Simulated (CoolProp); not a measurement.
The fluid at 293.15 K and 0.178 MPa flows at 2.9 m/s in a round tube of 1 mm bore and 1.5 µm roughness, fully developed (64/Re and Nu = 3.66 if laminar; Colebrook and Gnielinski if turbulent). The same conditions are run with several fluids, on thermodynamics alone (safety and materials aside).

Computed with CoolProp (reference Helmholtz-energy equation of state of each fluid (isobutane: Bücker 2006; CHF3 (R23): Penoncello 2003; R22: Kamei 1995; ammonia: Gao 2020; R125: Lemmon 2005)).

Task: Rank isobutane, CHF3 (R23), R22, ammonia, R125 by Reynolds number, highest first.

Result: R125 (2050), isobutane (1760), R22 (1390), CHF3 (R23) (1030), ammonia (372)

```csv
fluid,Darcy friction factor,pressure drop (Pa/m),heat-transfer coefficient (W/(m² K)),mass flow (kg/h)
isobutane,0.0364,683,59.8,0.0367
CHF3 (R23),0.0624,1360,49.3,0.0425
R22,0.0461,1260,41.0,0.0532
ammonia,0.172,918,90.0,0.0104
R125,0.0312,1180,50.0,0.0740
```

Transport values come from each fluid's own correlations; those of R22 are estimates that may be off by 10 % or more.
